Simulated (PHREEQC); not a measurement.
Ca(OH)2 is added in steps, without added water, to 1 kg of water holding 11 mmol/kgw FeCl3, 0.11 mmol/kgw CuCl2 and 49 mmol/kgw Na2SO4, at 25 °C. O2 is buffered at 0.21 atm. The system is closed to CO2. The run lets Gypsum, Portlandite, Goethite, Cu(OH)2, Brochantite, Antlerite, Atacamite, Jarosite-Na, Halite, Mirabilite, Chalcanthite precipitate or redissolve, and no other solid.

Base run: PHREEQC, ion-association model, wateq4f.dat. Each further column changes one thing. The table gives Fe in solution (mol/kgw).

| Ca(OH)2 added (mol) | base | Debye-Hückel limiting law | metal-ligand complexes left out | Davies equation for every ion |
|---|---|---|---|---|
| 0 | 4.51e-5 | 4.71e-5 | 1.72e-6 | … |
| 0.00225 | 2.83e-5 | … | 1.08e-6 | 2.66e-5 |
| 0.00375 | 1.99e-5 | 2.15e-5 | 7.60e-7 | 1.88e-5 |
| 0.006 | 1.08e-5 | 1.20e-5 | … | 1.02e-5 |
| 0.00825 | 5.12e-6 | 5.79e-6 | 2.14e-7 | 4.83e-6 |
| 0.00975 | 2.76e-6 | 3.18e-6 | 1.25e-7 | 2.60e-6 |
| 0.012 | 8.00e-7 | … | 4.38e-8 | 7.56e-7 |
| 0.01425 | 1.02e-7 | … | 8.24e-9 | 9.65e-8 |
| 0.01575 | 4.30e-9 | 5.86e-9 | 8.03e-10 | 4.06e-9 |
| 0.018 | 6.43e-12 | … | 6.45e-12 | 6.72e-12 |

Question: Some entries are withheld; supply them.

Answer: 
- 0, Davies equation for every ion: 4.24e-5
- 0.00225, Debye-Hückel limiting law: 3.01e-5
- 0.006, metal-ligand complexes left out: 4.21e-7
- 0.012, Debye-Hückel limiting law: 9.52e-7
- 0.01425, Debye-Hückel limiting law: 1.26e-7
- 0.018, Debye-Hückel limiting law: 6.75e-12

The database's constant for dissolved Cu(OH)2 is higher than later reviews accept.
